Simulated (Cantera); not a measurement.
# Adiabatic ignition

An adiabatic, constant-volume homogeneous reactor starts with 7.26 % C2H4, 13.6 % O2, 79.1 % N2, equivalence ratio 1.6, at 1148 K and 29.0 bar.

Cantera simulation using GRI-Mech 3.0 (53 species, 325 reactions); the numbers are that mechanism's predictions, not measurements. GRI-Mech 3.0 was tuned for natural gas; its chemistry of ethylene as a main component is partial and can be far from experiment. The pressure lies above the range GRI-Mech 3.0 was tuned for (to about 10 atm).

```json
[
 {"t (s)": "1.00e-6", "T (K)": "1148", "P (bar)": "29.0", "x C2H4": "0.0726", "x O2": "0.136", "x CH3": "<1e-12", "x CO2": "<1e-12", "x CO": "<1e-12", "x HO2": "<1e-12", "x OH": "<1e-12"},
 {"t (s)": "2.40e-6", "T (K)": "1148", "P (bar)": "29.0", "x C2H4": "0.0726", "x O2": "0.136", "x CH3": "<1e-12", "x CO2": "<1e-12", "x CO": "<1e-12", "x HO2": "1.45e-12", "x OH": "<1e-12"},
 {"t (s)": "5.75e-6", "T (K)": "1148", "P (bar)": "29.0", "x C2H4": "0.0726", "x O2": "0.136", "x CH3": "<1e-12", "x CO2": "<1e-12", "x CO": "2.36e-12", "x HO2": "4.06e-12", "x OH": "<1e-12"},
 {"t (s)": "1.38e-5", "T (K)": "1148", "P (bar)": "29.0", "x C2H4": "0.0726", "x O2": "0.136", "x CH3": "1.13e-12", "x CO2": "<1e-12", "x CO": "7.06e-12", "x HO2": "1.18e-11", "x OH": "<1e-12"},
 {"t (s)": "3.31e-5", "T (K)": "1148", "P (bar)": "29.0", "x C2H4": "0.0726", "x O2": "0.136", "x CH3": "1.94e-12", "x CO2": "<1e-12", "x CO": "2.23e-11", "x HO2": "3.58e-11", "x OH": "<1e-12"},
 {"t (s)": "7.94e-5", "T (K)": "1148", "P (bar)": "29.0", "x C2H4": "0.0726", "x O2": "0.136", "x CH3": "2.63e-12", "x CO2": "<1e-12", "x CO": "6.95e-11", "x HO2": "1.08e-10", "x OH": "<1e-12"},
 {"t (s)": "0.000190", "T (K)": "1148", "P (bar)": "29.0", "x C2H4": "0.0726", "x O2": "0.136", "x CH3": "3.45e-12", "x CO2": "<1e-12", "x CO": "2.11e-10", "x HO2": "3.20e-10", "x OH": "<1e-12"},
 {"t (s)": "0.000457", "T (K)": "1148", "P (bar)": "29.0", "x C2H4": "0.0726", "x O2": "0.136", "x CH3": "6.15e-12", "x CO2": "<1e-12", "x CO": "7.28e-10", "x HO2": "1.06e-9", "x OH": "<1e-12"},
 {"t (s)": "0.00110", "T (K)": "1148", "P (bar)": "29.0", "x C2H4": "0.0726", "x O2": "0.136", "x CH3": "2.29e-11", "x CO2": "<1e-12", "x CO": "4.08e-9", "x HO2": "5.60e-9", "x OH": "<1e-12"},
 {"t (s)": "0.00263", "T (K)": "1148", "P (bar)": "29.0", "x C2H4": "0.0726", "x O2": "0.136", "x CH3": "1.31e-9", "x CO2": "2.01e-11", "x CO": "1.64e-7", "x HO2": "2.08e-7", "x OH": "6.68e-12"},
 {"t (s)": "0.00630", "T (K)": "2779", "P (bar)": "76.0", "x C2H4": "<1e-12", "x O2": "1.99e-5", "x CH3": "5.23e-10", "x CO2": "0.0292", "x CO": "0.105", "x HO2": "7.27e-8", "x OH": "0.000990"},
 {"t (s)": "0.0151", "T (K)": "2779", "P (bar)": "76.0", "x C2H4": "<1e-12", "x O2": "1.99e-5", "x CH3": "5.23e-10", "x CO2": "0.0292", "x CO": "0.105", "x HO2": "7.27e-8", "x OH": "0.000990"},
 {"t (s)": "0.0362", "T (K)": "2779", "P (bar)": "76.0", "x C2H4": "<1e-12", "x O2": "1.99e-5", "x CH3": "5.23e-10", "x CO2": "0.0292", "x CO": "0.105", "x HO2": "7.27e-8", "x OH": "0.000990"},
 {"t (s)": "0.0869", "T (K)": "2779", "P (bar)": "76.0", "x C2H4": "<1e-12", "x O2": "1.99e-5", "x CH3": "5.23e-10", "x CO2": "0.0292", "x CO": "0.105", "x HO2": "7.27e-8", "x OH": "0.000990"},
 {"t (s)": "0.208", "T (K)": "2779", "P (bar)": "76.0", "x C2H4": "<1e-12", "x O2": "1.99e-5", "x CH3": "5.23e-10", "x CO2": "0.0292", "x CO": "0.105", "x HO2": "7.27e-8", "x OH": "0.000990"},
 {"t (s)": "0.500", "T (K)": "2779", "P (bar)": "76.0", "x C2H4": "<1e-12", "x O2": "1.99e-5", "x CH3": "5.23e-10", "x CO2": "0.0292", "x CO": "0.105", "x HO2": "7.27e-8", "x OH": "0.000990"}
]
```
x: mole fraction; the columns are a selection and need not sum to one.

The time of steepest temperature rise is 3.24 ms and the temperature at 0.500 s is 2779 K. The equilibrium temperature is 2779 K and the x(C2H4) at 0.500 s is <1e-12 (gas-phase equilibrium <1e-12). The x(O2) at 0.500 s is 1.99e-5 (gas-phase equilibrium 1.99e-5) and the x(CH3) at 0.500 s is 5.23e-10 (gas-phase equilibrium 5.76e-10).
